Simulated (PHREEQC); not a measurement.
Part of a PHREEQC output (ion-association model, phreeqc.dat) (species under 1e-09 mol/kgw left out):

```
Initial solution 1.

-----------------------------Solution composition------------------------------

	Elements           Molality       Moles

	C(4)              1.700e-01   1.700e-01
	Li                5.100e-03   5.100e-03
	Na                3.400e-01   3.400e-01

----------------------------Description of solution----------------------------

                                       pH  =  11.639      Charge balance
                                       pe  =   4.000
    Specific Conductance (µS/cm,  25°C)  = 18110
                        Density (g/cm³)  =   1.01548
                               Volume (L)  =   1.00264
                        Activity of water  =   0.993
                 Ionic strength (mol/kgw)  =   3.293e-01
                       Mass of water (kg)  =   1.000e+00
                 Total alkalinity (eq/kg)  =   3.451e-01
                       Total CO2 (mol/kg)  =   1.700e-01
                       Temperature (°C)  =  25.00
                  Electrical balance (eq)  =  -5.589e-12
 Percent error, 100*(Cat-|An|)/(Cat+|An|)  =  -0.00
                               Iterations  =   9
                                  Total H  = 1.110205e+02
                                  Total O  = 5.602278e+01

----------------------------Distribution of species----------------------------

                                               Log       Log       Log    mole V
   Species          Molality    Activity  Molality  Activity     Gamma  cm³/mol

   OH-             6.567e-03   4.375e-03    -2.183    -2.359    -0.176     -3.24
   H2O             5.551e+01   9.927e-01     1.744    -0.003     0.000     18.07
C(4)          1.700e-01
   NaCO3-          9.211e-02   6.741e-02    -1.036    -1.171    -0.136      1.03
   CO3-2           7.642e-02   2.009e-02    -1.117    -1.697    -0.580     -3.07
   HCO3-           1.374e-03   9.840e-04    -2.862    -3.007    -0.145     25.95
   NaHCO3          9.241e-05   9.969e-05    -4.034    -4.001     0.033      1.80
   CO2             4.744e-09   5.118e-09    -8.324    -8.291     0.033     34.43
Li            5.100e-03
   Li+             5.100e-03   3.717e-03    -2.292    -2.430    -0.137     -0.92
Na            3.400e-01
   Na+             2.478e-01   1.802e-01    -0.606    -0.744    -0.138     -0.78
   NaCO3-          9.211e-02   6.741e-02    -1.036    -1.171    -0.136      1.03
   NaHCO3          9.241e-05   9.969e-05    -4.034    -4.001     0.033      1.80

------------------------------Saturation indices-------------------------------

  Phase               SI** log IAP   log K(298 K,   1 atm)

  CO2(g)           -6.82     -8.29   -1.47  CO2
  H2(g)           -31.33    -34.43   -3.10  H2
  H2O(g)           -1.51     -0.00    1.50  H2O
  O2(g)           -20.64    -23.53   -2.89  O2

**For a gas, SI = log10(fugacity). Fugacity = pressure * phi / 1 atm.
  For ideal gases, phi = 1.
```

**Question.** What share of the Na does its main species hold, and what mean charge does dissolved Na carry?

**Answer.** Na+ holds 73 % of the Na; over all its species the charge per Na is 0.46.

This is a speciation only: nothing precipitates in the calculation. Rows of some solids may be left out of the saturation table. The pe isn't typed and stays at its default of 4, so the indices of metals, sulfur and redox gases mean little.
